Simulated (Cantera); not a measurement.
Gas-phase reforming

An isothermal, constant-pressure homogeneous reactor starts with 18.2 % CH4, 81.8 % H2O, at 1400 K and 1.09 atm.

Cantera simulation using GRI-Mech 3.0 (53 species, 325 reactions); the numbers are that mechanism's predictions, not measurements.

```tsv
t (s)	x CH4	x H2O	x H	x H2O2	x O2	x CH2O	x H2
9.00e-6	0.182	0.818	6.31e-9	<1e-12	<1e-12	<1e-12	1.88e-7
5.25e-5	0.182	0.818	6.32e-9	<1e-12	<1e-12	8.46e-12	1.13e-6
0.000306	0.182	0.818	6.57e-9	<1e-12	<1e-12	1.38e-9	6.69e-6
0.00178	0.182	0.818	7.65e-9	<1e-12	<1e-12	5.54e-8	4.26e-5
0.0104	0.181	0.818	1.29e-8	<1e-12	<1e-12	7.04e-7	0.000301
0.0606	0.178	0.817	5.71e-8	<1e-12	2.71e-12	4.32e-6	0.00303
0.353	0.162	0.806	2.94e-7	<1e-12	1.02e-11	3.68e-6	0.0235
2.06	0.111	0.762	9.92e-7	<1e-12	1.84e-12	1.87e-6	0.0950
12.0	0.0598	0.661	2.13e-6	<1e-12	<1e-12	5.55e-7	0.213
70.0	0.0458	0.541	2.60e-6	<1e-12	<1e-12	1.45e-7	0.319
```
x: mole fraction; the columns are a selection and need not sum to one.

Equilibrium at this temperature and pressure: CH4 3.53e-7, H2O 0.426, H 3.10e-6, H2O2 <1e-12, O2 <1e-12, CH2O 2.03e-8, H2 0.441 (gas phase only).
